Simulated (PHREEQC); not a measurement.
Part of a PHREEQC output (Pitzer model, pitzer.dat) (species under 1e-09 mol/kgw left out):

```
Initial solution 1.

-----------------------------Solution composition------------------------------

	Elements           Molality       Moles

	C(4)              7.400e-05   7.400e-05
	Cl                7.400e-02   7.400e-02
	Mg                3.700e-02   3.700e-02
	Na                7.400e-05   7.400e-05

----------------------------Description of solution----------------------------

                                       pH  =   7.574      Charge balance
                                       pe  =   4.000
    Specific Conductance (µS/cm,  25°C)  = 7355
                        Density (g/cm³)  =   0.99998
                               Volume (L)  =   1.00354
                        Activity of water  =   0.998
                 Ionic strength (mol/kgw)  =   1.111e-01
                       Mass of water (kg)  =   1.000e+00
                 Total alkalinity (eq/kg)  =   7.400e-05
                       Total CO2 (mol/kg)  =   7.400e-05
                       Temperature (°C)  =  25.00
                  Electrical balance (eq)  =  -5.998e-11
 Percent error, 100*(Cat-|An|)/(Cat+|An|)  =  -0.00
                               Iterations  =   9
                         Gamma iterations  =   3
                      Osmotic coefficient  =   0.87284
                         Density of water  =   0.99704
                                  Total H  = 1.110125e+02
                                  Total O  = 5.550644e+01

----------------------------Distribution of species----------------------------

                                                    MacInnes  MacInnes
                                MacInnes       Log       Log       Log    mole V
   Species          Molality    Activity  Molality  Activity     Gamma  cm³/mol

   OH-             5.575e-07   3.787e-07    -6.254    -6.422    -0.168     -3.70
   H+              3.339e-08   2.668e-08    -7.476    -7.574    -0.097      0.00
   H2O             5.551e+01   9.983e-01     1.744    -0.001     0.000     18.07
C(4)          7.400e-05
   HCO3-           6.964e-05   5.049e-05    -4.157    -4.297    -0.140     25.21
   CO2             2.925e-06   2.962e-06    -5.534    -5.528     0.006     34.43
   MgCO3           1.061e-06   1.061e-06    -5.974    -5.974     0.000    -17.09
   CO3-2           3.719e-07   8.666e-08    -6.430    -7.062    -0.633     -2.55
Cl            7.400e-02
   Cl-             7.400e-02   5.626e-02    -1.131    -1.250    -0.119     18.35
Mg            3.700e-02
   Mg+2            3.700e-02   1.445e-02    -1.432    -1.840    -0.408    -21.11
   MgCO3           1.061e-06   1.061e-06    -5.974    -5.974     0.000    -17.09
   MgOH+           9.673e-07   8.395e-07    -6.014    -6.076    -0.062     (0)
Na            7.400e-05
   Na+             7.400e-05   5.802e-05    -4.131    -4.236    -0.106     -1.07

------------------------------Saturation indices-------------------------------

  Phase               SI** log IAP   log K(298 K,   1 atm)

  Bischofite       -8.94     -4.34    4.59  MgCl2:6H2O
  Brucite          -3.80    -14.68  -10.88  Mg(OH)2
  CO2(g)           -4.06     -5.53   -1.47  CO2
  H2O(g)           -1.50     -0.00    1.50  H2O
  Halite           -7.07     -5.49    1.58  NaCl
  Magnesite        -1.07     -8.90   -7.83  MgCO3
  MgCl2_2H2O      -18.90     -4.34   14.56  MgCl2:2H2O
  MgCl2_4H2O      -11.32     -4.34    6.98  MgCl2:4H2O
  Nahcolite        -8.13    -18.87  -10.74  NaHCO3
  Natron          -14.72    -15.54   -0.82  Na2CO3:10H2O
  Trona           -23.03    -34.41  -11.38  Na3H(CO3)2:2H2O

**For a gas, SI = log10(fugacity). Fugacity = pressure * phi / 1 atm.
  For ideal gases, phi = 1.
```

Problem. What share of the C does its main species hold, and what mean charge does dissolved C carry?

Solution. HCO3- holds 94 % of the C; over all its species the charge per C is -0.95.

No solid was allowed to form. Complexes and solids missing from the database can't appear. Rows of some solids may be left out of the saturation table. The pe isn't typed and stays at its default of 4, so the indices of metals, sulfur and redox gases mean little.
